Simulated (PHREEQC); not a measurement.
PHREEQC input (ion-association model, wateq4f.dat):

```
SOLUTION 1
  temp 19
  units mmol/kgw
  pH 7 charge
  Li 1.2
  Si 0.41
  Na 0.82
  C(4) 0.032
  K 0.064
END
```

Output (species under 1e-10 mol/kgw left out):

```
Initial solution 1.

-----------------------------Solution composition------------------------------

	Elements           Molality       Moles

	C(4)              3.200e-05   3.200e-05
	K                 6.400e-05   6.400e-05
	Li                1.200e-03   1.200e-03
	Na                8.200e-04   8.200e-04
	Si                4.100e-04   4.100e-04

----------------------------Description of solution----------------------------

                                       pH  =  11.391      Charge balance
                                       pe  =   4.000
                        Activity of water  =   1.000
                 Ionic strength (mol/kgw)  =   2.118e-03
                       Mass of water (kg)  =   1.000e+00
                 Total alkalinity (eq/kg)  =   2.084e-03
                       Total CO2 (mol/kg)  =   3.200e-05
                       Temperature (°C)  =  19.00
                  Electrical balance (eq)  =  -1.237e-14
 Percent error, 100*(Cat-|An|)/(Cat+|An|)  =  -0.00
                               Iterations  =   8
                                  Total H  = 1.110153e+02
                                  Total O  = 5.550957e+01

----------------------------Distribution of species----------------------------

                                               Log       Log       Log    mole V
   Species          Molality    Activity  Molality  Activity     Gamma  cm³/mol

   OH-             1.620e-03   1.540e-03    -2.790    -2.813    -0.022     (0)
   H2O             5.551e+01   9.999e-01     1.744    -0.000     0.000     18.04
C(4)          3.200e-05
   CO3-2           2.924e-05   2.399e-05    -4.534    -4.620    -0.086     (0)
   HCO3-           2.492e-06   2.372e-06    -5.603    -5.625    -0.021     (0)
   NaCO3-          2.687e-07   2.557e-07    -6.571    -6.592    -0.021     (0)
   NaHCO3          1.039e-09   1.040e-09    -8.983    -8.983     0.000     (0)
K             6.400e-05
   K+              6.400e-05   6.083e-05    -4.194    -4.216    -0.022     (0)
Li            1.200e-03
   Li+             1.200e-03   1.143e-03    -2.921    -2.942    -0.021     (0)
Na            8.200e-04
   Na+             8.197e-04   7.797e-04    -3.086    -3.108    -0.022     (0)
   NaCO3-          2.687e-07   2.557e-07    -6.571    -6.592    -0.021     (0)
   NaHCO3          1.039e-09   1.040e-09    -8.983    -8.983     0.000     (0)
Si            4.100e-04
   H3SiO4-         3.922e-04   3.729e-04    -3.407    -3.428    -0.022     (0)
   H4SiO4          1.278e-05   1.278e-05    -4.894    -4.893     0.000     (0)
   H2SiO4-2        5.068e-06   4.158e-06    -5.295    -5.381    -0.086     (0)

------------------------------Saturation indices-------------------------------

  Phase               SI** log IAP   log K(292 K,   1 atm)

  Chalcedony       -1.27     -4.89   -3.62  SiO2
  CO2(g)           -9.23    -10.63   -1.39  CO2
  Cristobalite     -1.22     -4.89   -3.67  SiO2
  H2(g)           -30.78    -33.90   -3.12  H2
  H2O(g)           -1.67     -0.00    1.67  H2O
  Nahcolite        -8.13     -8.73   -0.60  NaHCO3
  Natron           -9.29    -10.84   -1.55  Na2CO3:10H2O
  O2(g)           -23.70    -26.55   -2.85  O2
  Quartz           -0.82     -4.89   -4.07  SiO2
  Silicagel        -1.81     -4.89   -3.08  SiO2
  SiO2(a)          -2.13     -4.89   -2.76  SiO2
  Thermonatrite   -11.00    -10.84    0.17  Na2CO3:H2O
  Trona           -19.05    -19.57   -0.52  NaHCO3:Na2CO3:2H2O

**For a gas, SI = log10(fugacity). Fugacity = pressure * phi / 1 atm.
  For ideal gases, phi = 1.
```

No solid was allowed to form. Rows of some solids may be left out of the saturation table. The pe isn't typed and stays at its default of 4, so the indices of metals, sulfur and redox gases mean little.
